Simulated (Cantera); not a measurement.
An adiabatic, constant-pressure homogeneous reactor starts with CO : H2 : CH4 : O2 : N2 = 1 : 0.85 : 0.18 : 0.612 : 2.3 (molar parts), equivalence ratio 2.1, at 1450 K and 3.06 atm.

Cantera simulation using GRI-Mech 3.0 (53 species, 325 reactions); the numbers are that mechanism's predictions, not measurements.

One state of this run: T (K) = 2768; x CO = 0.197; x H2 = 0.0868; x CH4 = 9.18e-12; x CH2O = 2.13e-8; x NO = 0.00121; x H2O2 = 6.68e-8. x: mole fraction; the columns are a selection and need not sum to one.

**Question.** Which value of t (s) does it belong to?
(A) 0.0400
(B) 2.52e-5
(C) 6.34e-5
(D) 4.00e-6

**Answer.** A, 0.0400
